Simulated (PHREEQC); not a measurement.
Synthetic water in mg/L, 25 °C, pH 5.74, pe 8.6:

```csv
constituent,mg/L
Na,0.000687
K,0.103
Ca,0.0528
Mg,0.019
Cl,0.0223
S(6) as SO4,0.272
Alkalinity as HCO3,0.0338
Ba,0.00133
```

Valence states are taken as typed.

Equilibrium calculation in PHREEQC: ion-association model, wateq4f.dat.

```json
[
 {"quantity": "ionic strength (mol/kgw)", "before": "1.36e-5", "after": "1.50e-5"},
 {"quantity": "CO2 (mol/kgw)", "before": "9.68e-6", "after": "2.64e-5"},
 {"quantity": "HCO3- (mol/kgw)", "before": "2.38e-6", "after": "3.73e-6"},
 {"quantity": "CaSO4 (mol/kgw)", "before": "7.18e-10", "after": "7.17e-10"},
 {"quantity": "MgSO4 (mol/kgw)", "before": "5.00e-10", "after": "5.00e-10"},
 {"quantity": "HSO4- (mol/kgw)", "before": "4.94e-10", "after": "8.58e-10"},
 {"quantity": "SI of Barite (BaSO4)", "before": "-3.61", "after": "-3.61"},
 {"quantity": "SI of Gypsum (CaSO4:2H2O)", "before": "-6.86", "after": "-6.86"}
]
```

Q: Which change was made?
A) Na from 0.000687 to 0.00137 mg/L
B) all concentrations times 4 at the same typed pH
C) temperature from 25 to 70 °C at the same typed pH
D) pH from 5.74 to 6.04 at the same alkalinity
E) pH from 5.74 to 5.5 at the same alkalinity

A: E, pH from 5.74 to 5.5 at the same alkalinity

No solid was allowed to form.
